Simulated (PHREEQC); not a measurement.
A made-up water analysis in mmol/kgw, 55 °C, pH 8.52, pe -0.1:

```
constituent           mmol/kgw
--------------------  --------
Na                        4.62
K                        0.429
Ca                        1.36
Mg                        3.53
Cl                        9.27
S(6)                      1.79
Alkalinity (meq/kgw)      2.07
Ba                        0.02
Mn(2)                    0.107
```

Cl is adjusted to close the charge balance.
Valence states are taken as typed.

Equilibrium calculation in PHREEQC: ion-association model, wateq4f.dat.

**Question.** The ionic strength comes out as 0.0186 mol/kgw. What activity coefficients do Ca+2, SO4-2, MgOH+, K+, OH- get?

**Answer.** Ca+2 0.58, SO4-2 0.57, MgOH+ 0.88, K+ 0.86, OH- 0.86.

This is a speciation only: nothing precipitates in the calculation. The solution is supersaturated, for example in Rhodochrosite, Barite, so a real one may precipitate; this is no full list. Away from 25 °C the constants follow the database's enthalpies or fits; those with neither stay at their 25 °C values.
